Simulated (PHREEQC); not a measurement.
Part of a PHREEQC output (Pitzer model, pitzer.dat) (species under 1e-09 mol/kgw left out):

```
Initial solution 1.

-----------------------------Solution composition------------------------------

	Elements           Molality       Moles

	Br                1.300e+00   1.300e+00
	C(4)              2.061e-03   2.061e-03  Equilibrium with CO2(g)
	K                 1.300e+00   1.300e+00
	Na                1.960e+00   1.960e+00
	S(6)              9.800e-01   9.800e-01

----------------------------Description of solution----------------------------

                                       pH  =   4.605      Charge balance
                                       pe  =   4.000
    Specific Conductance (µS/cm,  25°C)  = 139828
                        Density (g/cm³)  =   1.20125
                               Volume (L)  =   1.07721
                        Activity of water  =   0.923
                 Ionic strength (mol/kgw)  =   4.240e+00
                       Mass of water (kg)  =   1.000e+00
                 Total alkalinity (eq/kg)  =   2.160e-16
                       Total CO2 (mol/kg)  =   2.061e-03
                       Temperature (°C)  =  25.00
                  Electrical balance (eq)  =  -1.376e-12
 Percent error, 100*(Cat-|An|)/(Cat+|An|)  =  -0.00
                               Iterations  =  19
                         Gamma iterations  =   5
                      Osmotic coefficient  =   0.80012
                         Density of water  =   0.99704
                                  Total H  = 1.110128e+02
                                  Total O  = 5.943050e+01

----------------------------Distribution of species----------------------------

                                                    MacInnes  MacInnes
                                MacInnes       Log       Log       Log    mole V
   Species          Molality    Activity  Molality  Activity     Gamma  cm³/mol

   H+              2.534e-05   2.484e-05    -4.596    -4.605    -0.009      0.00
   H2O             5.551e+01   9.232e-01     1.744    -0.035     0.000     18.07
Br            1.300e+00
   Br-             1.300e+00   7.902e-01     0.114    -0.102    -0.216     26.03
C(4)          2.061e-03
   CO2             1.897e-03   3.401e-03    -2.722    -2.468     0.254     34.43
   HCO3-           1.647e-04   5.757e-05    -3.783    -4.240    -0.456     33.67
   CO3-2           2.068e-09   1.061e-10    -8.684    -9.974    -1.290      6.29
K             1.300e+00
   K+              1.300e+00   5.902e-01     0.114    -0.229    -0.343     11.35
Na            1.960e+00
   Na+             1.960e+00   1.067e+00     0.292     0.028    -0.264      0.83
S(6)          9.800e-01
   SO4-2           9.799e-01   2.367e-02    -0.009    -1.626    -1.617     24.44
   HSO4-           1.394e-04   5.602e-05    -3.856    -4.252    -0.396     41.82

------------------------------Saturation indices-------------------------------

  Phase               SI** log IAP   log K(298 K,   1 atm)

  Arcanite         -0.20     -2.08   -1.88  K2SO4
  Burkeite        -12.29    -13.06   -0.77  Na6CO3(SO4)2
  CO2(g)           -1.00     -2.47   -1.47  CO2	 Pressure   0.1 atm, phi 0.999
  Glaserite        -0.11     -3.91   -3.80  NaK3(SO4)2
  H2O(g)           -1.54     -0.03    1.50  H2O
  Kalicinite       -4.87    -14.81   -9.94  KHCO3
  Mirabilite       -0.68     -1.92   -1.24  Na2SO4:10H2O
  Misenite        -30.04    -40.84  -10.81  K8H6(SO4)7
  Nahcolite        -3.81    -14.55  -10.74  NaHCO3
  Natron           -9.44    -10.27   -0.82  Na2CO3:10H2O
  Thenardite       -1.27     -1.57   -0.30  Na2SO4
  Trona           -13.15    -24.54  -11.38  Na3H(CO3)2:2H2O

**For a gas, SI = log10(fugacity). Fugacity = pressure * phi / 1 atm.
  For ideal gases, phi = 1.
```

Q: What share of the C does its main species hold, and what mean charge does dissolved C carry?

A: CO2 holds 92 % of the C; over all its species the charge per C is -0.08.

This is a speciation only: nothing precipitates in the calculation. Complexes and solids missing from the database can't appear. In brines, pH and single-ion activities rest on the MacInnes convention. Rows of some solids may be left out of the saturation table. The pe isn't typed and stays at its default of 4, so the indices of metals, sulfur and redox gases mean little.
